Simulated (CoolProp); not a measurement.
The fluid at 512.53 K and 0.842 MPa (gas) is heated at constant pressure to 526.5 K. The same conditions are run with several fluids, on thermodynamics alone (safety and materials aside).

Computed with CoolProp (reference Helmholtz-energy equation of state of each fluid (diethyl ether: Thol 2014; carbonyl sulfide: Lemmon 2006; hexamethyldisiloxane (MM): Thol 2016; ethane: Bücker 2006)).

Q: Rank diethyl ether, carbonyl sulfide, hexamethyldisiloxane (MM), ethane by heat (kJ/kg), highest first.

A: ethane (37.6), diethyl ether (32.9), hexamethyldisiloxane (MM) (30.2), carbonyl sulfide (11.7)

```
fluid                      final density (kg/m³)
-------------------------  ---------------------
diethyl ether                               15.0
carbonyl sulfide                            11.7
hexamethyldisiloxane (MM)                   37.4
ethane                                      5.83
```
